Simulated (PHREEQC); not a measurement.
0.97 g of hydrous ferric oxide (600 m²/g; 0.2 weak and 0.005 strong sites per Fe, Dzombak-Morel constants, diffuse double layer) in 1 kg of water with 0.001 mol/kgw of an inert sodium salt and 3.8e-06 mol/kgw CdCl2 and 0.00075 mol/kgw MnCl2, at 25 °C; the pH is set by adding NaOH or the inert anion's acid. No oxygen is let in. No CO2 enters from the air. Nothing may precipitate in this run.

The series has 17 steps of pH, from 4 to 12.

The numbers come from PHREEQC with the ion-association model, wateq4f.dat.

### Question
Near which pH is half of the Cd sorbed, and on which side is more sorbed?

### Answer
Near pH 6.8, with more sorbed at higher pH.

### Question
Near which pH is half of the Mn sorbed, and on which side is more sorbed?

### Answer
Near pH 7.4, with more sorbed at higher pH.

### Question
At which pH does the surface charge pass through zero?

### Answer
Near pH 9.0.

Complexes and solids missing from the database can't appear.
